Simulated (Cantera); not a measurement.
A Cantera script and its output.

```python
import numpy as np
import cantera as ct

gas = ct.Solution("gri30.yaml")
gas.TPX = 525, 29000, {'C2H4': 0.78, 'O2': 4.55, 'N2': 17.1}
flame = ct.FreeFlame(gas, width=0.095)
flame.set_refine_criteria(ratio=3, slope=0.08, curve=0.16)
flame.transport_model = "mixture-averaged"
flame.solve(loglevel=0, auto=True)
z, T = flame.grid, flame.T
thick = (T[-1] - T[0]) / np.gradient(T, z).max()
show = ['C2H4', 'O2', 'O', 'H2', 'CH3', 'H']
print(f"laminar burning velocity  {flame.velocity[0] * 100:.3f} cm/s")
print(f"burnt temperature         {T[-1]:.1f} K")
print(f"thermal thickness         {thick * 1e3:.4f} mm")
print(f"grid points               {len(z)}")
z0 = z[flame.heat_release_rate.argmax()]
print(f"{'z/mm':>9s}{'T/K':>9s}{'u/(m/s)':>9s}" + "".join(f"{s:>11s}" for s in show))
rows = []
for k in (-3, -2, -1.5, -1, -0.5, -0.25, 0, 0.25, 0.5, 1, 2, 4, 8):
    zz = z0 + k * thick
    rows.append([k * thick, np.interp(zz, z, T), np.interp(zz, z, flame.velocity),
                 *(np.interp(zz, z, flame.X[gas.species_index(s)]) for s in show)])
    print(f"{rows[-1][0] * 1e3:9.3f}{rows[-1][1]:9.1f}{rows[-1][2]:9.3f}" + "".join(f"{x:11.3e}" for x in rows[-1][3:]))
```

Result:

```
laminar burning velocity  107.089 cm/s
burnt temperature         1815.3 K
thermal thickness         1.1615 mm
grid points               136
     z/mm      T/K  u/(m/s)       C2H4         O2          O         H2        CH3          H
   -3.485    525.0    1.071  3.477e-02  2.028e-01  1.559e-13  1.491e-04  7.116e-10  7.234e-14
   -2.323    525.6    1.073  3.475e-02  2.027e-01  2.256e-11  4.914e-04  1.070e-08  1.146e-11
   -1.742    528.0    1.078  3.471e-02  2.025e-01  4.407e-10  9.262e-04  4.870e-08  2.726e-10
   -1.162    545.9    1.116  3.438e-02  2.010e-01  1.397e-08  1.836e-03  3.410e-07  1.890e-08
   -0.581    728.6    1.501  2.918e-02  1.870e-01  3.611e-06  3.709e-03  3.408e-05  2.194e-05
   -0.290   1009.0    2.096  1.827e-02  1.636e-01  6.604e-05  4.881e-03  2.139e-04  3.429e-04
    0.000   1299.7    2.720  5.412e-03  1.358e-01  7.534e-04  5.228e-03  2.683e-04  1.421e-03
    0.290   1438.9    3.017  4.854e-04  1.189e-01  3.279e-03  4.017e-03  5.446e-05  2.668e-03
    0.581   1480.7    3.100  1.716e-05  1.116e-01  5.788e-03  2.811e-03  3.475e-06  3.567e-03
    1.162   1528.8    3.186  1.639e-08  1.052e-01  7.507e-03  2.195e-03  1.989e-08  4.372e-03
    2.323   1597.0    3.308  1.421e-13  1.003e-01  7.492e-03  2.137e-03  5.150e-12  4.088e-03
    4.646   1672.5    3.446  1.408e-21  9.817e-02  5.678e-03  1.684e-03  6.434e-18  2.521e-03
    9.292   1736.0    3.563  1.657e-30  9.773e-02  3.290e-03  1.005e-03  1.183e-19  1.049e-03
```

Model: GRI-Mech 3.0 (53 species, 325 reactions), integrated in Cantera. GRI-Mech 3.0 was tuned for natural gas; its chemistry of ethylene as a main component is partial and can be far from experiment. Burning velocities carry a grid error of a few per cent, more on coarse grids.
